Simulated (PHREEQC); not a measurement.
**Copper plating or etch bath**

A solution holds 22 mmol/kgw Cu(NO3)2, 0.5 mmol/kgw HCl and 9.3 mmol/kgw FeCl3, at 20 °C. Closed to the air; pH follows from the charge balance.

Computed with PHREEQC (ion-association model, wateq4f.dat).

**Question.** Give the saturation index SI = log(IAP/K) of Goethite (FeOOH), Hematite (Fe2O3), Tenorite (CuO), Fe(OH)3(a) (Fe(OH)3), before anything precipitates. Which could form?

**Answer.** Goethite +4.73; Hematite +11.45; Tenorite -5.15; Fe(OH)3(a) -0.98. Supersaturated: Goethite, Hematite. (pH 2.37.)
